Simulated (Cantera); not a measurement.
Cantera with NASA thermochemical tables; ideal gases at 1 bar, condensed phases pure. Values are per mole of reaction as written; species without (g) are pure solids or liquids, kept so even where they would boil at 1 bar. FeS: taken at fixed stoichiometry.

S + Fe = FeS, with ΔH° = -101.8 kJ and ΔS° = 0.5 J/K at 300 K.

How far is the shortcut ΔG° ≈ ΔH°(300 K) − T·ΔS°(300 K) from the full temperature-dependent value at 573, 648, 723, 798, 873, 948, 1023 K?


| T (K) | shortcut (kJ) | full (kJ) | difference (kJ) | difference in log10 K | condensed phases |
|---|---|---|---|---|---|
| 573 | -102.1 | -102.8 | 0.7 | -0.07 | S(l), Fe(α), FeS(s) |
| 648 | -102.1 | -103.2 | 1.1 | -0.09 | S(l), Fe(α), FeS(s) |
| 723 | -102.2 | -103.6 | 1.4 | -0.10 | S(l), Fe(α), FeS(s) |
| 798 | -102.2 | -104.0 | 1.7 | -0.11 | S(l), Fe(α), FeS(s) |
| 873 | -102.3 | -104.2 | 2.0 | -0.12 | S(l), Fe(α), FeS(s) |
| 948 | -102.3 | -104.4 | 2.1 | -0.12 | S(l), Fe(α), FeS(s) |
| 1023 | -102.3 | -104.5 | 2.1 | -0.11 | S(l), Fe(α), FeS(s) |
The shortcut ignores heat capacities and the phase changes listed.
